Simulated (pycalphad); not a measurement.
Computed with pycalphad from the COST 507 light-alloy database (1999), at 1 atm. The database dates from 1999; later assessments differ in places, in temperatures and in the compounds included. Amounts are mole fractions of atoms.

**Question.** Give the equilibrium state of Al-8.99N (at.%) at 1127 °C.

**Answer.** liquid, fraction 0.821, with 0.06 N at.%; ALN, fraction 0.179, with 50.0 N at.%.

**Question.** Give the equilibrium state of Al-8.99N (at.%) at 452 °C.

**Answer.** 
```
T = 725.00 K, P = 101325 Pa, N = 1 mol of atoms
G = -52080 J/mol, H = -17553 J/mol, S = 47.62 J/(mol K)  (SER reference)
chemical potentials (J/mol): Al -26159, N -314482
phase             fraction      x(Al)       x(N)
FCC_A1              0.8202     1.0000      1e-14
ALN                 0.1798     0.5000     0.5000
```

Database names, with the compositions (at.%) that they take in these runs: ALN: Al 50 N 50. FCC_A1 is fcc.
